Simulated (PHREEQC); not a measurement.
Part of a PHREEQC output (ion-association model, phreeqc.dat) (species under 1e-09 mol/kgw left out):

```
Initial solution 1.

-----------------------------Solution composition------------------------------

	Elements           Molality       Moles

	Br                2.470e-04   2.470e-04
	Ca                2.260e-03   2.260e-03
	Cl                3.010e-03   3.010e-03
	Fe(3)             6.140e-06   6.140e-06
	K                 7.590e-04   7.590e-04
	Mg                6.990e-03   6.990e-03
	Mn(2)             3.980e-06   3.980e-06
	Na                2.200e-03   2.200e-03
	S(6)              1.270e-02   1.270e-02
	Sr                1.620e-04   1.620e-04
	Zn                3.370e-05   3.370e-05

----------------------------Description of solution----------------------------

                                       pH  =   2.490
                                       pe  =  10.300
    Specific Conductance (µS/cm,  25°C)  = 3161
                        Density (g/cm³)  =   0.99861
                               Volume (L)  =   1.00310
                        Activity of water  =   1.000
                 Ionic strength (mol/kgw)  =   3.470e-02
                       Mass of water (kg)  =   1.000e+00
                 Total alkalinity (eq/kg)  =  -5.290e-03
                       Temperature (°C)  =  25.00
                  Electrical balance (eq)  =  -1.503e-03
 Percent error, 100*(Cat-|An|)/(Cat+|An|)  =  -3.71
                               Iterations  =   7
                                  Total H  = 1.110177e+02
                                  Total O  = 5.555702e+01

----------------------------Distribution of species----------------------------

                                               Log       Log       Log    mole V
   Species          Molality    Activity  Molality  Activity     Gamma  cm³/mol

   H+              3.726e-03   3.236e-03    -2.429    -2.490    -0.061      0.00
   H2O             5.551e+01   9.995e-01     1.744    -0.000     0.000     18.07
Br            2.470e-04
   Br-             2.470e-04   2.053e-04    -3.607    -3.688    -0.080     24.70
Ca            2.260e-03
   Ca+2            1.631e-03   8.457e-04    -2.788    -3.073    -0.285    -17.70
   CaSO4           6.132e-04   6.181e-04    -3.212    -3.209     0.003      7.50
   CaHSO4+         1.562e-05   1.315e-05    -4.806    -4.881    -0.075     (0)
Cl            3.010e-03
   Cl-             3.010e-03   2.520e-03    -2.521    -2.599    -0.077     18.22
   ZnCl+           9.136e-08   7.664e-08    -7.039    -7.116    -0.076    -13.91
   MnCl+           1.834e-08   1.551e-08    -7.737    -7.809    -0.073     -2.99
   FeCl+2          1.369e-08   7.003e-09    -7.864    -8.155    -0.291     (0)
Fe(3)         6.140e-06
   FeSO4+          4.903e-06   4.147e-06    -5.310    -5.382    -0.073     (0)
   Fe(SO4)2-       4.430e-07   3.729e-07    -6.354    -6.428    -0.075     (0)
   FeOH+2          3.586e-07   1.835e-07    -6.445    -6.736    -0.291     (0)
   Fe+3            3.276e-07   9.202e-08    -6.485    -7.036    -0.551     (0)
   FeHSO4+2        7.156e-08   3.593e-08    -7.145    -7.444    -0.299     (0)
   Fe(OH)2+        2.212e-08   1.877e-08    -7.655    -7.727    -0.071     (0)
   FeCl+2          1.369e-08   7.003e-09    -7.864    -8.155    -0.291     (0)
K             7.590e-04
   K+              7.380e-04   6.171e-04    -3.132    -3.210    -0.078      9.14
   KSO4-           2.101e-05   1.782e-05    -4.678    -4.749    -0.071     34.25
Mg            6.990e-03
   Mg+2            4.646e-03   2.453e-03    -2.333    -2.610    -0.277    -21.40
   MgSO4           2.344e-03   2.363e-03    -2.630    -2.626     0.003      5.84
Mn(2)         3.980e-06
   Mn+2            2.866e-06   1.511e-06    -5.543    -5.821    -0.278    -19.01
   MnSO4           1.096e-06   1.104e-06    -5.960    -5.957     0.003     22.54
   MnCl+           1.834e-08   1.551e-08    -7.737    -7.809    -0.073     -2.99
Na            2.200e-03
   Na+             2.156e-03   1.821e-03    -2.666    -2.740    -0.073     -1.26
   NaSO4-          4.423e-05   3.752e-05    -4.354    -4.426    -0.071     15.10
S(6)          1.270e-02
   SO4-2           8.059e-03   4.110e-03    -2.094    -2.386    -0.292     15.10
   MgSO4           2.344e-03   2.363e-03    -2.630    -2.626     0.003      5.84
   HSO4-           1.536e-03   1.293e-03    -2.814    -2.888    -0.075     40.42
   CaSO4           6.132e-04   6.181e-04    -3.212    -3.209     0.003      7.50
   SrSO4           4.744e-05   4.782e-05    -4.324    -4.320     0.003     24.24
   NaSO4-          4.423e-05   3.752e-05    -4.354    -4.426    -0.071     15.10
   KSO4-           2.101e-05   1.782e-05    -4.678    -4.749    -0.071     34.25
   CaHSO4+         1.562e-05   1.315e-05    -4.806    -4.881    -0.075     (0)
   ZnSO4           1.080e-05   1.089e-05    -4.967    -4.963     0.003     21.71
   FeSO4+          4.903e-06   4.147e-06    -5.310    -5.382    -0.073     (0)
   MnSO4           1.096e-06   1.104e-06    -5.960    -5.957     0.003     22.54
   Zn(SO4)2-2      7.243e-07   3.637e-07    -6.140    -6.439    -0.299    -12.30
   Fe(SO4)2-       4.430e-07   3.729e-07    -6.354    -6.428    -0.075     (0)
   FeHSO4+2        7.156e-08   3.593e-08    -7.145    -7.444    -0.299     (0)
Sr            1.620e-04
   Sr+2            1.146e-04   5.967e-05    -3.941    -4.224    -0.283    -17.37
   SrSO4           4.744e-05   4.782e-05    -4.324    -4.320     0.003     24.24
Zn            3.370e-05
   Zn+2            2.208e-05   1.130e-05    -4.656    -4.947    -0.291    -24.93
   ZnSO4           1.080e-05   1.089e-05    -4.967    -4.963     0.003     21.71
   Zn(SO4)2-2      7.243e-07   3.637e-07    -6.140    -6.439    -0.299    -12.30
   ZnCl+           9.136e-08   7.664e-08    -7.039    -7.116    -0.076    -13.91

------------------------------Saturation indices-------------------------------

  Phase               SI** log IAP   log K(298 K,   1 atm)

  Celestite         0.05     -6.61   -6.66  SrSO4
  Fe(OH)3(a)       -4.46      0.43    4.89  Fe(OH)3
  Goethite          1.43      0.43   -1.00  FeOOH
  Gypsum           -0.88     -5.46   -4.58  CaSO4:2H2O
  H2(g)           -25.63    -28.73   -3.10  H2
  H2O(g)           -1.50     -0.00    1.50  H2O
  Halite           -6.91     -5.34    1.57  NaCl
  Hausmannite     -37.97     23.06   61.03  Mn3O4
  Hematite          4.88      0.87   -4.01  Fe2O3
  Jarosite-K       -4.94    -14.15   -9.21  KFe3(SO4)2(OH)6
  Manganite       -13.39     11.95   25.34  MnOOH
  O2(g)           -32.03    -34.92   -2.89  O2
  Pyrochroite     -16.04     -0.84   15.20  Mn(OH)2
  Pyrolusite      -16.64     24.74   41.38  MnO2:H2O
  Sylvite          -6.71     -5.81    0.90  KCl
  Zn(OH)2(e)      -11.47      0.03   11.50  Zn(OH)2

**For a gas, SI = log10(fugacity). Fugacity = pressure * phi / 1 atm.
  For ideal gases, phi = 1.
```

Problem. What share of the Ca does its main species hold, and what mean charge does dissolved Ca carry?

Solution. Ca+2 holds 72 % of the Ca; over all its species the charge per Ca is 1.45.

Precipitation was switched off in this run. The solution is supersaturated, for example in Hematite (slow to form), Goethite (slow to form), so a real one may precipitate; this is no full list. Species that the database lacks are ignored. Rows of some solids may be left out of the saturation table.
